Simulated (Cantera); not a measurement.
**Reactions in the system C-H-Ti**

Source: NASA polynomial tables (part measured, part estimated), evaluated in Cantera. Values are per mole of reaction as written; species without (g) are pure solids or liquids, kept so even where they would boil at 1 bar. TiC: taken at fixed stoichiometry.

2 CH₃(g) + 4 TiC ⇌ 4 Ti + 3 C₂H₂(g)

```
T (K)  ΔH° (kJ)  ΔS° (J/K)  ΔG° (kJ)  log10 K  condensed phases
-----  --------  ---------  --------  -------  ----------------
300      1127.3      240.9    1055.0  -183.69     TiC(s), Ti(α)
2373     1233.0      308.2     501.7   -11.04     TiC(s), Ti(l)
2448     1235.4      309.2     478.6   -10.21     TiC(s), Ti(l)
2523     1237.7      310.1     455.3    -9.43     TiC(s), Ti(l)
2598     1239.7      310.9     432.0    -8.69     TiC(s), Ti(l)
2673     1241.5      311.6     408.7    -7.99     TiC(s), Ti(l)
2748     1243.1      312.1     385.3    -7.32     TiC(s), Ti(l)
```

6 Ti + C₆H₆(g) ⇌ 6 H(g) + 6 TiC

```json
[
 {"T (K)": "300", "ΔH° (kJ)": "120.6", "ΔS° (J/K)": "380.7", "ΔG° (kJ)": "6.4", "log10 K": "-1.12", "condensed phases": "Ti(α), TiC(s)"},
 {"T (K)": "2373", "ΔH° (kJ)": "44.1", "ΔS° (J/K)": "404.8", "ΔG° (kJ)": "-916.6", "log10 K": "20.18", "condensed phases": "Ti(l), TiC(s)"},
 {"T (K)": "2448", "ΔH° (kJ)": "41.0", "ΔS° (J/K)": "403.6", "ΔG° (kJ)": "-946.9", "log10 K": "20.20", "condensed phases": "Ti(l), TiC(s)"},
 {"T (K)": "2523", "ΔH° (kJ)": "38.2", "ΔS° (J/K)": "402.4", "ΔG° (kJ)": "-977.1", "log10 K": "20.23", "condensed phases": "Ti(l), TiC(s)"},
 {"T (K)": "2598", "ΔH° (kJ)": "35.6", "ΔS° (J/K)": "401.4", "ΔG° (kJ)": "-1007.3", "log10 K": "20.25", "condensed phases": "Ti(l), TiC(s)"},
 {"T (K)": "2673", "ΔH° (kJ)": "33.4", "ΔS° (J/K)": "400.6", "ΔG° (kJ)": "-1037.3", "log10 K": "20.27", "condensed phases": "Ti(l), TiC(s)"},
 {"T (K)": "2748", "ΔH° (kJ)": "31.5", "ΔS° (J/K)": "399.9", "ΔG° (kJ)": "-1067.4", "log10 K": "20.29", "condensed phases": "Ti(l), TiC(s)"}
]
```
